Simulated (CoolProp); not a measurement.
The fluid at 335.12 K and 3.68 MPa flows at 0.6 m/s in a round tube of 2 mm bore and 15 µm roughness, fully developed (64/Re and Nu = 3.66 if laminar; Colebrook and Gnielinski if turbulent). The same conditions are run with several fluids, on thermodynamics alone (safety and materials aside).

The numbers come from the reference Helmholtz-energy equation of state of each fluid (R13: Platzer 1990; sulfur hexafluoride: Guder 2009; methane: Setzmann 1991; CHF3 (R23): Penoncello 2003; CF4 (R14): Platzer 1990) in CoolProp. The equations of Platzer and Polt are older, rougher fits.

```
fluid                Reynolds number  Darcy friction factor  pressure drop (Pa/m)  heat-transfer coefficient (W/(m² K))  mass flow (kg/h)
-------------------  ---------------  ---------------------  --------------------  ------------------------------------  ----------------
R13                            12100                 0.0396                   670                                   516              1.28
sulfur hexafluoride            17000                 0.0383                  1040                                   880              2.06
methane                         2050                 0.0312                  61.9                                  76.5             0.149
CHF3 (R23)                      7820                 0.0418                   438                                   361             0.790
CF4 (R14)                       7190                 0.0424                   482                                   315             0.858
```

Transport values come from each fluid's own correlations; those of R13, CF4 (R14) are estimates that may be off by 10 % or more.
